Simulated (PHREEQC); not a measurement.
0.98 g of hydrous ferric oxide (600 m²/g; 0.2 weak and 0.005 strong sites per Fe, Dzombak-Morel constants, diffuse double layer) in 1 kg of water with 0.05 mol/kgw of an inert sodium salt and 0.38 mmol/kgw NaF and 1 mmol/kgw H3BO3, at 25 °C; the pH is set by adding NaOH or the inert anion's acid. Oxygen alone is held at its pressure in air (log pO2 = -0.68). CO2 from the air is kept out. Precipitation was switched off in this run.

Base run: PHREEQC, ion-association model, wateq4f.dat. Each further column changes one thing. The table gives F sorbed (%).

| pH | base | no electrostatic term (-no_edl) | background salt from 0.05 to 0.005 mol/kgw | oxide from 0.98 to 4.9 g/kgw | 0.0033 mol/kgw NaAsO2 added |
|---|---|---|---|---|---|
| 3 | 90.1 | 2.0 | 98.1 | 98.4 | 33.7 |
| 3.38 | 92.6 | 2.9 | 98.5 | 98.9 | 27.7 |
| 4.12 | 92.6 | 3.9 | 98.0 | 98.9 | 11.9 |
| 4.5 | 90.9 | 4.1 | 97.0 | … | 6.4 |
| 4.88 | 87.7 | 4.2 | 95.1 | 98.1 | 3.2 |
| 5.62 | 75.3 | 4.3 | 85.8 | 95.6 | 0.7 |
| 6 | 64.9 | 4.4 | 76.1 | 92.6 | … |
| 6.38 | 52.0 | 4.5 | … | 87.3 | 0.2 |
| 7.12 | 25.6 | 5.1 | 31.5 | … | 0.1 |
| 7.5 | 15.1 | … | 18.3 | 48.1 | 0.0 |
| 7.88 | 8.1 | … | 9.5 | 30.9 | 0.0 |
| 8.62 | 2.0 | 4.4 | 2.1 | 9.4 | 0.0 |
| 9 | 1.0 | 3.1 | 1.0 | 4.7 | 0.0 |

Complete the blanks.


- 4.5, oxide from 0.98 to 4.9 g/kgw: 98.6
- 6, 0.0033 mol/kgw NaAsO2 added: 0.3
- 6.38, background salt from 0.05 to 0.005 mol/kgw: 62.6
- 7.12, oxide from 0.98 to 4.9 g/kgw: 65.4
- 7.5, no electrostatic term (-no_edl): 5.5
- 7.88, no electrostatic term (-no_edl): 5.6

Real BF4- forms and hydrolyses slowly; the run takes it at equilibrium. The oxide is taken as insoluble; below pH 4 it would dissolve.
